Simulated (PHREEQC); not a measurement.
Part of a PHREEQC output (ion-association model, phreeqc.dat) (species under 1e-09 mol/kgw left out):

```
Initial solution 1.

-----------------------------Solution composition------------------------------

	Elements           Molality       Moles

	Cl                1.580e-01   1.580e-01
	Na                4.800e-04   4.800e-04
	S(-2)             1.100e-03   1.100e-03
	Zn                7.900e-02   7.900e-02

----------------------------Description of solution----------------------------

                                       pH  =   3.324      Charge balance
                                       pe  =   4.000
    Specific Conductance (µS/cm,  25°C)  = 13611
                        Density (g/cm³)  =   1.00684
                               Volume (L)  =   1.00395
                        Activity of water  =   0.996
                 Ionic strength (mol/kgw)  =   2.183e-01
                       Mass of water (kg)  =   1.000e+00
                 Total alkalinity (eq/kg)  =   4.800e-04
                       Temperature (°C)  =  25.00
                  Electrical balance (eq)  =   4.914e-12
 Percent error, 100*(Cat-|An|)/(Cat+|An|)  =   0.00
                               Iterations  =   9
                                  Total H  = 1.110142e+02
                                  Total O  = 5.550622e+01

----------------------------Distribution of species----------------------------

                                               Log       Log       Log    mole V
   Species          Molality    Activity  Molality  Activity     Gamma  cm³/mol

   H+              5.978e-04   4.747e-04    -3.223    -3.324    -0.100      0.00
   H2O             5.551e+01   9.961e-01     1.744    -0.002     0.000     18.07
Cl            1.580e-01
   Cl-             1.484e-01   1.052e-01    -0.829    -0.978    -0.149     18.48
   ZnCl+           8.015e-03   5.705e-03    -2.096    -2.244    -0.148    -14.43
   ZnCl2           5.979e-04   6.287e-04    -3.223    -3.202     0.022    102.03
   ZnCl3-          1.043e-04   7.424e-05    -3.982    -4.129    -0.148     15.70
   ZnCl4-2         1.356e-05   3.916e-06    -4.868    -5.407    -0.539    147.51
   ZnOHCl          1.401e-07   1.473e-07    -6.854    -6.832     0.022     (0)
Na            4.800e-04
   Na+             4.800e-04   3.569e-04    -3.319    -3.447    -0.129     -0.91
S(-2)         1.100e-03
   Zn(HS)2         5.388e-04   5.666e-04    -3.269    -3.247     0.022     (0)
   H2S             2.243e-05   2.359e-05    -4.649    -4.627     0.022     37.16
   HS-             8.121e-09   5.683e-09    -8.090    -8.245    -0.155     21.01
Zn            7.900e-02
   Zn+2            6.973e-02   2.014e-02    -1.157    -1.696    -0.539    -24.46
   ZnCl+           8.015e-03   5.705e-03    -2.096    -2.244    -0.148    -14.43
   ZnCl2           5.979e-04   6.287e-04    -3.223    -3.202     0.022    102.03
   Zn(HS)2         5.388e-04   5.666e-04    -3.269    -3.247     0.022     (0)
   ZnCl3-          1.043e-04   7.424e-05    -3.982    -4.129    -0.148     15.70
   ZnCl4-2         1.356e-05   3.916e-06    -4.868    -5.407    -0.539    147.51
   ZnOHCl          1.401e-07   1.473e-07    -6.854    -6.832     0.022     (0)
   ZnOH+           6.237e-08   4.634e-08    -7.205    -7.334    -0.129     (0)

------------------------------Saturation indices-------------------------------

  Phase               SI** log IAP   log K(298 K,   1 atm)

  H2(g)           -14.70    -17.80   -3.10  H2
  H2O(g)           -1.50     -0.00    1.50  H2O
  H2S(g)           -3.58    -11.57   -7.99  H2S
  Halite           -6.00     -4.43    1.57  NaCl
  O2(g)           -53.90    -56.79   -2.89  O2
  Sphalerite        5.00     -6.62  -11.62  ZnS
  Sulfur            5.14     10.02    4.88  S
  Zn(OH)2(e)       -6.55      4.95   11.50  Zn(OH)2

**For a gas, SI = log10(fugacity). Fugacity = pressure * phi / 1 atm.
  For ideal gases, phi = 1.
```

Q: What share of the Cl does its main species hold, and what mean charge does dissolved Cl carry?

A: Cl- holds 94 % of the Cl; over all its species the charge per Cl is -0.89.

No solid was allowed to form. Examples of supersaturated solids here: Sphalerite (slow to form). Others may be too. Rows of some solids may be left out of the saturation table. The pe isn't typed and stays at its default of 4, so the indices of metals, sulfur and redox gases mean little. The printed conductance leaves out ions that have no diffusion coefficient in the database.
